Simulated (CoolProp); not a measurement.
A single-stage vapour-compression cycle with the fluid: evaporating at 256.15 K (dew point), condensing at 303.15 K (bubble point), superheat 8 K, subcooling 8 K, compressor efficiency 0.65, no pressure losses. The same conditions are run with several fluids, on thermodynamics alone (safety and materials aside).

Model: reference Helmholtz-energy equation of state of each fluid (R123: Younglove 1994; R245ca: Zhou 2016; isopentane: Lemmon 2006; R407C: Lemmon 2003; R152A: Outcalt 1996; dimethyl ether: Wu 2011), in CoolProp. Blends and air are pseudo-pure fits.

```
fluid           cooling COP  pressure ratio  discharge temperature (K)  refrigerating effect (kJ/kg)  volumetric capacity (kJ/m³)
--------------  -----------  --------------  -------------------------  ----------------------------  ---------------------------
R123                   3.18            7.77                      338.3                           154                          153
R245ca                 3.14            8.62                      331.2                           181                          157
isopentane             3.16            6.98                      325.0                           303                          157
R407C                  2.58            5.60                      355.8                           175                         1790
R152A                  3.09            5.04                 (withheld)                           265                         1140
dimethyl ether         3.11      (withheld)                      352.5                    (withheld)                         1160
```

### Question
What belongs in the gaps?

### Answer

- R152A, discharge temperature (K): 353.2
- dimethyl ether, pressure ratio: 4.84
- dimethyl ether, refrigerating effect (kJ/kg): 376
